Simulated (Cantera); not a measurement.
Cantera run:

```python
import numpy as np
import cantera as ct

gas_names = """
    C CF CF2 CF3 CF4 CH CHF3 CH2 CH2F2 CH3 CH3F CH4 C2 C2F2 C2F4 C2H C2HF C2H2,acetylene C2H2,vinylidene
    C2H3,vinyl C2H4 C2H5 C2H6 C3 C3H3,propargyl C3H4,allene C3H4,propyne C3H4,cyclo- C3H5,allyl
    C3H6,propylene C3H6,cyclo- C3H7,n-propyl C3H7,i-propyl C3H8 C4 C4H2 C4H4,1,3-cyclo- C4H6,butadiene
    C4H6,2-butyne C4H6,cyclo- C4H8,1-butene C4H8,cis2-buten C4H8,tr2-butene C4H8,isobutene C4H8,cyclo-
    C4H9,n-butyl C4H9,i-butyl C4H9,s-butyl C4H9,t-butyl C4H10,isobutane C4H10,n-butane C5 C5H6,1,3cyclo-
    C5H8,cyclo- C5H10,1-pentene C5H10,cyclo- C5H11,pentyl C5H11,t-pentyl C5H12,n-pentane C5H12,i-pentane
    CH3C(CH3)2CH3 C6H2 C6H5,phenyl C6H6 C6H10,cyclo- C6H12,1-hexene C6H12,cyclo- C6H13,n-hexyl
    C7H7,benzyl C7H8 C7H14,1-heptene C7H15,n-heptyl C7H16,n-heptane C8H8,styrene C8H10,ethylbenz
    C8H16,1-octene C8H17,n-octyl C8H18,isooctane C8H18,n-octane C9H19,n-nonyl C10H8,naphthale
    C10H21,n-decyl C12H9,o-bipheny C12H10,bipheny F F2 H HF H2 H2F2 H3F3 H4F4 H5F5 H6F6 H7F7
""".split()
cond_names = """
    C(gr) C6H6(L) C7H8(L) C8H18(L),n-octa
""".split()


def load(file, names, dense=False):
    # The tables refer to 1 bar. Condensed volumes are neglected.
    table = {s.name: s for s in ct.Species.list_from_file(file)}
    out = []
    for n in names:
        d = dict(table[n].input_data)
        d["thermo"] = dict(d["thermo"], **{"reference-pressure": 1e5})
        if dense:
            d["equation-of-state"] = {"model": "constant-volume", "density": "1e6 g/cm^3"}
        out.append(ct.Species.from_dict(d))
    return out


gas = ct.Solution(thermo="ideal-gas", species=load("nasa_gas.yaml", gas_names))
cond = {s.name: ct.Solution(thermo="fixed-stoichiometry", species=[s], name=s.name)
        for s in load("nasa_condensed.yaml", cond_names, dense=True)}
atoms = {
    'c-C4F8': {'C': 4, 'F': 8},
    'F2': {'F': 2},
    'H2': {'H': 2},
}
top_T = {'C(gr)': 4500}  # K; cautious upper limits of use, not melting points


def equilibrate(T, P, feed):
    n = {}
    for name, mol in feed.items():
        for a, k in atoms[name].items():
            n[a] = n.get(a, 0.0) + k * mol
    gas.TPX = T, P, n
    mass = sum(n.values()) * gas.mean_molecular_weight
    gas.equilibrate("TP")
    valid = [c for c in cond.values() if c.min_temp <= T <= top_T.get(c.name, c.max_temp)]
    mix = ct.Mixture([(gas, mass / gas.mean_molecular_weight)] + [(c, 0.0) for c in valid])
    mix.T, mix.P = T, P
    mix.equilibrate("TP", solver="vcs", rtol=1e-11, max_steps=5000)
    return mix


results = []
feed = {'c-C4F8': 1, 'F2': 0.21, 'H2': 4}  # mol
P = 200  # Pa
for T in [975, 1125, 1275, 1425, 1575, 1725, 1875]:
    mix = equilibrate(T, P, feed)
    results.append((T, P, feed, dict(zip(mix.species_names, mix.species_moles))))
    x = sorted(zip(gas.X, gas.species_names), reverse=True)
    print(f"T = {T:g} K  P = {P:g} Pa  gas = {mix.phase_moles(0):.4g} mol")
    print("   x: " + "  ".join(f"{s} {v:.3e}" for v, s in x if v > 1e-06))
    print("   condensed (mol): " + ("  ".join(f"{mix.phase(i).name} {mix.phase_moles(i):.4g}"
          for i in range(1, mix.n_phases) if mix.phase_moles(i) > 1e-12) or "none"))
```

Result:

```
T = 975 K  P = 200 Pa  gas = 8.105 mol
   x: HF 9.870e-01  CF4 1.295e-02
   condensed (mol): C(gr) 3.895
T = 1125 K  P = 200 Pa  gas = 8.105 mol
   x: HF 9.870e-01  CF4 1.295e-02
   condensed (mol): C(gr) 3.895
T = 1275 K  P = 200 Pa  gas = 8.105 mol
   x: HF 9.870e-01  CF4 1.295e-02  CF2 2.064e-06
   condensed (mol): C(gr) 3.895
T = 1425 K  P = 200 Pa  gas = 8.105 mol
   x: HF 9.870e-01  CF4 1.293e-02  CF2 3.339e-05  F 1.849e-05  CF3 2.183e-06
   condensed (mol): C(gr) 3.895
T = 1575 K  P = 200 Pa  gas = 8.108 mol
   x: HF 9.867e-01  CF4 1.273e-02  CF2 3.128e-04  F 2.346e-04  CF3 1.335e-05
   condensed (mol): C(gr) 3.894
T = 1725 K  P = 200 Pa  gas = 8.124 mol
   x: HF 9.847e-01  CF4 1.147e-02  CF2 1.884e-03  F 1.873e-03  CF3 5.547e-05  CF 1.780e-06  H 1.021e-06
   condensed (mol): C(gr) 3.891
T = 1875 K  P = 200 Pa  gas = 8.193 mol
   x: HF 9.765e-01  F 9.653e-03  CF4 6.879e-03  CF2 6.840e-03  CF3 1.330e-04  CF 2.314e-05  H 5.200e-06
   condensed (mol): C(gr) 3.886
```

These are equilibrium values from Cantera (NASA tables, ideal gas, pure condensed phases), not measurements of a reactor. The feed counts by its element totals alone. Gases not in the tables: C2F6 and larger saturated fluorocarbons.
